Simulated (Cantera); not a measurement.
Input (Python, Cantera) and output of one run.

```python
import numpy as np
import cantera as ct

gas_names = [...]  # 109 gases of nasa_gas.yaml made of C, Cl, H, Si
cond_names = """
    C(gr) C6H6(L) C7H8(L) C8H18(L),n-octa Si(cr) Si(L) SiC(b)
""".split()


# ... load() reads the species with a 1 bar reference pressure and builds the phases ...
atoms = {
    'CH3SiH3': {'C': 1, 'H': 6, 'Si': 1},
    'HCl': {'H': 1, 'CL': 1},
    'H2': {'H': 2},
}
top_T = {'C(gr)': 4500, 'SiC(b)': 3050}  # K; cautious upper limits of use, not melting points


# ... equilibrate(T, P, feed) seeds the gas with the atoms and calls Mixture.equilibrate('TP', solver="vcs", rtol=1e-11, max_steps=5000) ...
results = []
P = 89000  # Pa
for T in [973, 1048, 1123, 1198, 1273, 1348, 1423, 1498, 1573, 1648]:
    for m in [0.039, 0.11, 0.18, 0.26, 0.33, 0.4, 0.47, 0.55, 0.62, 0.69, 0.76, 0.84]:
        feed = {'CH3SiH3': 1, 'HCl': m, 'H2': 600}  # mol
        mix = equilibrate(T, P, feed)
        results.append((T, P, feed, dict(zip(mix.species_names, mix.species_moles))))

for T, P, feed, n in results:
    print(f"{T:7g} {feed['HCl']:10.4g}  " + (" + ".join(c for c in cond_names if n.get(c, 0) > 1e-12) or "gas only"))
```

Output:

```
    973      0.039  Si(cr) + SiC(b)
    973       0.11  Si(cr) + SiC(b)
    973       0.18  Si(cr) + SiC(b)
    973       0.26  Si(cr) + SiC(b)
    973       0.33  Si(cr) + SiC(b)
    973        0.4  Si(cr) + SiC(b)
    973       0.47  SiC(b)
    973       0.55  SiC(b)
    973       0.62  SiC(b)
    973       0.69  SiC(b)
    973       0.76  SiC(b)
    973       0.84  SiC(b)
   1048      0.039  Si(cr) + SiC(b)
   1048       0.11  Si(cr) + SiC(b)
   1048       0.18  Si(cr) + SiC(b)
   1048       0.26  Si(cr) + SiC(b)
   1048       0.33  Si(cr) + SiC(b)
   1048        0.4  Si(cr) + SiC(b)
   1048       0.47  Si(cr) + SiC(b)
   1048       0.55  Si(cr) + SiC(b)
   1048       0.62  Si(cr) + SiC(b)
   1048       0.69  SiC(b)
   1048       0.76  SiC(b)
   1048       0.84  SiC(b)
   1123      0.039  Si(cr) + SiC(b)
   1123       0.11  Si(cr) + SiC(b)
   1123       0.18  Si(cr) + SiC(b)
   1123       0.26  Si(cr) + SiC(b)
   1123       0.33  Si(cr) + SiC(b)
   1123        0.4  Si(cr) + SiC(b)
   1123       0.47  Si(cr) + SiC(b)
   1123       0.55  Si(cr) + SiC(b)
   1123       0.62  Si(cr) + SiC(b)
   1123       0.69  Si(cr) + SiC(b)
   1123       0.76  Si(cr) + SiC(b)
   1123       0.84  Si(cr) + SiC(b)
   1198      0.039  Si(cr) + SiC(b)
   1198       0.11  Si(cr) + SiC(b)
   1198       0.18  Si(cr) + SiC(b)
   1198       0.26  Si(cr) + SiC(b)
   1198       0.33  Si(cr) + SiC(b)
   1198        0.4  Si(cr) + SiC(b)
   1198       0.47  Si(cr) + SiC(b)
   1198       0.55  Si(cr) + SiC(b)
   1198       0.62  Si(cr) + SiC(b)
   1198       0.69  Si(cr) + SiC(b)
   1198       0.76  Si(cr) + SiC(b)
   1198       0.84  Si(cr) + SiC(b)
   1273      0.039  Si(cr) + SiC(b)
   1273       0.11  Si(cr) + SiC(b)
   1273       0.18  Si(cr) + SiC(b)
   1273       0.26  Si(cr) + SiC(b)
   1273       0.33  Si(cr) + SiC(b)
   1273        0.4  Si(cr) + SiC(b)
   1273       0.47  Si(cr) + SiC(b)
   1273       0.55  Si(cr) + SiC(b)
   1273       0.62  Si(cr) + SiC(b)
   1273       0.69  Si(cr) + SiC(b)
   1273       0.76  Si(cr) + SiC(b)
   1273       0.84  Si(cr) + SiC(b)
   1348      0.039  Si(cr) + SiC(b)
   1348       0.11  Si(cr) + SiC(b)
   1348       0.18  Si(cr) + SiC(b)
   1348       0.26  Si(cr) + SiC(b)
   1348       0.33  Si(cr) + SiC(b)
   1348        0.4  Si(cr) + SiC(b)
   1348       0.47  Si(cr) + SiC(b)
   1348       0.55  Si(cr) + SiC(b)
   1348       0.62  Si(cr) + SiC(b)
   1348       0.69  Si(cr) + SiC(b)
   1348       0.76  Si(cr) + SiC(b)
   1348       0.84  Si(cr) + SiC(b)
   1423      0.039  Si(cr) + SiC(b)
   1423       0.11  Si(cr) + SiC(b)
   1423       0.18  Si(cr) + SiC(b)
   1423       0.26  Si(cr) + SiC(b)
   1423       0.33  Si(cr) + SiC(b)
   1423        0.4  Si(cr) + SiC(b)
   1423       0.47  Si(cr) + SiC(b)
   1423       0.55  Si(cr) + SiC(b)
   1423       0.62  Si(cr) + SiC(b)
   1423       0.69  Si(cr) + SiC(b)
   1423       0.76  Si(cr) + SiC(b)
   1423       0.84  Si(cr) + SiC(b)
   1498      0.039  Si(cr) + SiC(b)
   1498       0.11  Si(cr) + SiC(b)
   1498       0.18  Si(cr) + SiC(b)
   1498       0.26  Si(cr) + SiC(b)
   1498       0.33  Si(cr) + SiC(b)
   1498        0.4  Si(cr) + SiC(b)
   1498       0.47  Si(cr) + SiC(b)
   1498       0.55  Si(cr) + SiC(b)
   1498       0.62  Si(cr) + SiC(b)
   1498       0.69  Si(cr) + SiC(b)
   1498       0.76  Si(cr) + SiC(b)
   1498       0.84  Si(cr) + SiC(b)
   1573      0.039  Si(cr) + SiC(b)
   1573       0.11  Si(cr) + SiC(b)
   1573       0.18  Si(cr) + SiC(b)
   1573       0.26  Si(cr) + SiC(b)
   1573       0.33  Si(cr) + SiC(b)
   1573        0.4  Si(cr) + SiC(b)
   1573       0.47  Si(cr) + SiC(b)
   1573       0.55  Si(cr) + SiC(b)
   1573       0.62  Si(cr) + SiC(b)
   1573       0.69  Si(cr) + SiC(b)
   1573       0.76  Si(cr) + SiC(b)
   1573       0.84  Si(cr) + SiC(b)
   1648      0.039  Si(cr) + SiC(b)
   1648       0.11  Si(cr) + SiC(b)
   1648       0.18  Si(cr) + SiC(b)
   1648       0.26  Si(cr) + SiC(b)
   1648       0.33  Si(cr) + SiC(b)
   1648        0.4  Si(cr) + SiC(b)
   1648       0.47  Si(cr) + SiC(b)
   1648       0.55  Si(cr) + SiC(b)
   1648       0.62  Si(cr) + SiC(b)
   1648       0.69  SiC(b)
   1648       0.76  SiC(b)
   1648       0.84  SiC(b)
```

Equilibrium computed with Cantera from the NASA thermochemical tables; the gas is ideal and each condensed phase is pure. The feed counts by its element totals alone. Mutual solubility and eutectic melting of coexisting phases are not modelled. The tables' values for SiCl3 are old estimates.
